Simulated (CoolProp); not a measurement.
A simple Rankine cycle with isopentane: condensing at 294.15 K, boiler at 2.44 MPa, turbine inlet 454.5 K, turbine efficiency 0.6, pump efficiency 0.8, no recuperator. Each further row changes one setting.

Model: reference Helmholtz-energy equation of state, Lemmon 2006, in CoolProp. It is a short technical equation, of lower accuracy than the large ones.

| case | thermal efficiency (%) | net work (kJ/kg) | heat in (kJ/kg) | turbine exit temperature (K) | volume ratio over the turbine |
|---|---|---|---|---|---|
| as stated | 13.2 | 79.7 | 604 | 388.2 | 39.5 |
| turbine inlet 474.5 K | 13.1 | 86.7 | 664 | 412.7 | 36.3 |
| condensing temperature 286.15 K | 14.0 | 87.0 | 622 | 384.4 | 53.0 |
| boiler pressure 1.71 MPa | 12.3 | 77.5 | 632 | 402.2 | 23.9 |
| turbine efficiency 0.5 | 10.9 | 65.6 | 604 | 395.0 | 40.2 |
